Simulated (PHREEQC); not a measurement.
# Acid mine or pickling water: an equilibrium model

Model water analysis in mg/L, 25 °C, pH 1.92, pe 12.7: Na 335; K 57.7; Ca 215; Mg 220; Cl 256; S(6) as SO4 3020; Al 0.149; Br 112.

Valence states are taken as typed.

Model: ion-association model, wateq4f.dat, run in PHREEQC.

**Question.** Give the saturation index SI = log(IAP/K) of Mirabilite (Na2SO4:10H2O), Epsomite (MgSO4:7H2O), before anything precipitates. Which could form?

**Answer.** Mirabilite -4.97; Epsomite -2.67. All of them are undersaturated. (pH 1.92.)

A positive SI says that a solid can form, not how fast.
